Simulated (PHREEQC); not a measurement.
Part of a PHREEQC output (Pitzer model, pitzer.dat) (species under 1e-09 mol/kgw left out):

```
Initial solution 1.

-----------------------------Solution composition------------------------------

	Elements           Molality       Moles

	C(4)              8.400e-02   8.400e-02
	Cl                3.600e+00   3.600e+00
	Mg                1.800e+00   1.800e+00
	Na                8.400e-02   8.400e-02

----------------------------Description of solution----------------------------

                                       pH  =   6.362      Charge balance
                                       pe  =   4.000
    Specific Conductance (µS/cm,  25°C)  = 119855
                        Density (g/cm³)  =   1.12710
                               Volume (L)  =   1.04539
                        Activity of water  =   0.867
                 Ionic strength (mol/kgw)  =   5.471e+00
                       Mass of water (kg)  =   1.000e+00
                 Total alkalinity (eq/kg)  =   8.400e-02
                       Total CO2 (mol/kg)  =   8.400e-02
                       Temperature (°C)  =  25.00
                  Electrical balance (eq)  =  -3.181e-12
 Percent error, 100*(Cat-|An|)/(Cat+|An|)  =  -0.00
                               Iterations  =  24
                         Gamma iterations  =   7
                      Osmotic coefficient  =   1.42864
                         Density of water  =   0.99704
                                  Total H  = 1.110770e+02
                                  Total O  = 5.574849e+01

----------------------------Distribution of species----------------------------

                                                    MacInnes  MacInnes
                                MacInnes       Log       Log       Log    mole V
   Species          Molality    Activity  Molality  Activity     Gamma  cm³/mol

   OH-             2.884e-07   2.017e-08    -6.540    -7.695    -1.155      4.03
   H+              1.117e-07   4.349e-07    -6.952    -6.362     0.590      0.00
   H2O             5.551e+01   8.666e-01     1.744    -0.062     0.000     18.07
C(4)          8.400e-02
   HCO3-           6.454e-02   1.668e-02    -1.190    -1.778    -0.588     35.97
   CO2             9.737e-03   1.837e-02    -2.012    -1.736     0.276     34.43
   MgCO3           5.676e-03   5.676e-03    -2.246    -2.246     0.000    -17.09
   CO3-2           4.051e-03   1.756e-06    -2.392    -5.756    -3.363      8.04
Cl            3.600e+00
   Cl-             3.600e+00   2.166e+00     0.556     0.336    -0.221     20.01
Mg            1.800e+00
   Mg+2            1.794e+00   3.815e+00     0.254     0.581     0.328    -18.01
   MgCO3           5.676e-03   5.676e-03    -2.246    -2.246     0.000    -17.09
   MgOH+           1.080e-05   1.180e-05    -4.966    -4.928     0.038     (0)
Na            8.400e-02
   Na+             8.400e-02   1.393e-01    -1.076    -0.856     0.220      1.13

------------------------------Saturation indices-------------------------------

  Phase               SI** log IAP   log K(298 K,   1 atm)

  Bischofite       -3.71      0.88    4.59  MgCl2:6H2O
  Brucite          -3.93    -14.81  -10.88  Mg(OH)2
  CO2(g)           -0.27     -1.74   -1.47  CO2
  H2O(g)           -1.56     -0.06    1.50  H2O
  Halite           -2.10     -0.52    1.58  NaCl
  Magnesite         2.66     -5.17   -7.83  MgCO3
  MgCl2_2H2O      -13.43      1.13   14.56  MgCl2:2H2O
  MgCl2_4H2O       -5.97      1.00    6.98  MgCl2:4H2O
  Nahcolite        -2.23    -12.97  -10.74  NaHCO3
  Natron           -7.26     -8.09   -0.82  Na2CO3:10H2O
  Trona            -9.18    -20.57  -11.38  Na3H(CO3)2:2H2O

**For a gas, SI = log10(fugacity). Fugacity = pressure * phi / 1 atm.
  For ideal gases, phi = 1.
```

### Question
What share of the C does its main species hold, and what mean charge does dissolved C carry?

### Answer
HCO3- holds 77 % of the C; over all its species the charge per C is -0.86.

No solid was allowed to form. The solution is supersaturated, for example in Magnesite (slow to form), so a real one may precipitate; this is no full list. Species that the database lacks are ignored. In brines, pH and single-ion activities rest on the MacInnes convention. Rows of some solids may be left out of the saturation table. The pe isn't typed and stays at its default of 4, so the indices of metals, sulfur and redox gases mean little.
